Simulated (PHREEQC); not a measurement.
KBr is added in steps, without added water, to 1 kg of water holding 0.0031 mol Pb(NO3)2 and 0.022 mol NaH2PO4, at 25 °C. Oxygen alone is held at its pressure in air (log pO2 = -0.68). No CO2 enters from the air. Only these solids could form: Litharge, Hxypyromorphite, PbBr2.

Base run: PHREEQC, ion-association model, wateq4f.dat. Each further column changes one thing. The table gives pH.

```tsv
KBr added (mol)	base	NaH2PO4 from 0.022 to 0.033 mol/kgw	Pb(NO3)2 from 0.0031 to 0.00155 mol/kgw	no solid may form
0	2.93	3.05	3.25	4.61
0.0033	2.94	3.05	3.25	4.61
0.0066	2.94	3.05	3.25	4.61
0.0099	2.94	3.06	3.26	4.60
0.0121	2.95	3.06	3.26	4.60
0.0154	2.95	3.06	3.26	4.59
0.0187	2.96	3.06	3.26	4.59
0.022	2.96	3.06	3.26	4.59
```

H3PO4, which wateq4f.dat lacks, is added to it with the constant of phreeqc.dat. The database has no phosphate complexes of Pb. In at least one series the solution becomes supersaturated in solids that the run did not let form, among them Hxypyromorphite.
